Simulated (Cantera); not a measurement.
Source: NASA polynomial tables (part measured, part estimated), evaluated in Cantera. Values are per mole of reaction as written; species without (g) are pure solids or liquids, kept so even where they would boil at 1 bar.

O₃(g) + 3 Sr = 3 SrO, with ΔH° = -1917.9 kJ and ΔS° = -237.3 J/K at 300 K.

How far is the shortcut ΔG° ≈ ΔH°(300 K) − T·ΔS°(300 K) from the full temperature-dependent value at 750, 850, 950, 1050, 1150, 1250, 1350, 1450, 1550 K?


| T (K) | shortcut (kJ) | full (kJ) | difference (kJ) | difference in log10 K | condensed phases |
|---|---|---|---|---|---|
| 750 | -1739.9 | -1744.1 | 4.2 | -0.29 | Sr(s), SrO(s) |
| 850 | -1716.2 | -1722.0 | 5.8 | -0.36 | Sr(s), SrO(s) |
| 950 | -1692.5 | -1699.9 | 7.5 | -0.41 | Sr(s), SrO(s) |
| 1050 | -1668.7 | -1677.8 | 9.1 | -0.45 | Sr(l), SrO(s) |
| 1150 | -1645.0 | -1653.8 | 8.8 | -0.40 | Sr(l), SrO(s) |
| 1250 | -1621.3 | -1629.7 | 8.5 | -0.35 | Sr(l), SrO(s) |
| 1350 | -1597.5 | -1605.8 | 8.2 | -0.32 | Sr(l), SrO(s) |
| 1450 | -1573.8 | -1581.9 | 8.1 | -0.29 | Sr(l), SrO(s) |
| 1550 | -1550.1 | -1558.0 | 7.9 | -0.27 | Sr(l), SrO(s) |
The shortcut ignores heat capacities and the phase changes listed.
